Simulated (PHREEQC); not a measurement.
Part of a PHREEQC output (ion-association model, phreeqc.dat) (species under 1e-09 mol/kgw left out):

```
Initial solution 1.

-----------------------------Solution composition------------------------------

	Elements           Molality       Moles

	F                 1.801e-01   1.801e-01
	K                 1.400e-04   1.400e-04

----------------------------Description of solution----------------------------

                                       pH  =   1.864      Charge balance
                                       pe  =   4.000
    Specific Conductance (µS/cm,  20°C)  = 4777
                        Density (g/cm³)  =   0.99975
                               Volume (L)  =   1.00386
                        Activity of water  =   0.997
                 Ionic strength (mol/kgw)  =   1.533e-02
                       Mass of water (kg)  =   1.000e+00
                 Total alkalinity (eq/kg)  =  -1.800e-01
                       Temperature (°C)  =  20.00
                  Electrical balance (eq)  =  -1.684e-16
 Percent error, 100*(Cat-|An|)/(Cat+|An|)  =  -0.00
                               Iterations  =   9
                                  Total H  = 1.111924e+02
                                  Total O  = 5.550622e+01

----------------------------Distribution of species----------------------------

                                               Log       Log       Log    mole V
   Species          Molality    Activity  Molality  Activity     Gamma  cm³/mol

   H+              1.519e-02   1.366e-02    -1.819    -1.864    -0.046      0.00
   H2O             5.551e+01   9.968e-01     1.744    -0.001     0.000     18.05
F             1.801e-01
   HF              1.592e-01   1.597e-01    -0.798    -0.797     0.002     12.26
   F-              9.666e-03   8.519e-03    -2.015    -2.070    -0.055     -1.30
   HF2-            5.661e-03   5.006e-03    -2.247    -2.300    -0.053     21.89
K             1.400e-04
   K+              1.400e-04   1.235e-04    -3.854    -3.908    -0.055      8.91

------------------------------Saturation indices-------------------------------

  Phase               SI** log IAP   log K(293 K,   1 atm)

  H2(g)           -11.77    -14.86   -3.09  H2
  H2O(g)           -1.64     -0.00    1.63  H2O
  O2(g)           -61.46    -64.31   -2.85  O2

**For a gas, SI = log10(fugacity). Fugacity = pressure * phi / 1 atm.
  For ideal gases, phi = 1.
```

Task: What share of the F does its main species hold, and what mean charge does dissolved F carry?

Result: HF holds 88 % of the F; over all its species the charge per F is -0.09.

Precipitation was switched off in this run. Rows of some solids may be left out of the saturation table. The pe isn't typed and stays at its default of 4, so the indices of metals, sulfur and redox gases mean little. The printed conductance leaves out ions that have no diffusion coefficient in the database.
